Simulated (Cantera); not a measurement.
Predominance diagram of Li at 1475 K against the partial pressures of O2 and H2O (log10, bar). Source: NASA polynomial tables (part measured, part estimated), evaluated in Cantera. Candidates: Li(l), LiH(l), LiOH(l), Li2O(s). Only these pure phases compete in this equilibrium. Not in the tables: the peroxide.

```
log p(H2O) \ log p(O2)
        columns: -18, -17, -16, -15, -14, -13, -12, -11, -10, -9, -8, -7, -6, -5, -4, -3, -2, -1, 0
      1  A A A A A A A B B B B B B B B B B B B
    0.1  A A A A A C C C C C C C C C C C C C C
   -0.9  A A A C C C C C C C C C C C C C C C C
   -1.8  A C C C C C C C C C C C C C C C C C C
   -2.7  C C C C C C C C C C C C C C C C C C C
   -3.6  C C C C C C C C C C C C C C C C C C C
   -4.6  C C C C C C C C C C C C C C C C C C C
   -5.5  C C C C C C C C C C C C C C C C C C C
   -6.4  C C C C C C C C C C C C C C C C C C C
   -7.4  C C C C C C C C C C C C C C C C C C C
   -8.3  C C C C C C C C C C C C C C C C C C C
   -9.2  C C C C C C C C C C C C C C C C C C C
  -10.1  C C C C C C C C C C C C C C C C C C C
  -11.1  C C C C C C C C C C C C C C C C C C C
    -12  C C C C C C C C C C C C C C C C C C C
```

A: out of reach (another gas would pass 10 bar, or a non-metal would condense); B: LiOH(l); C: Li2O(s).
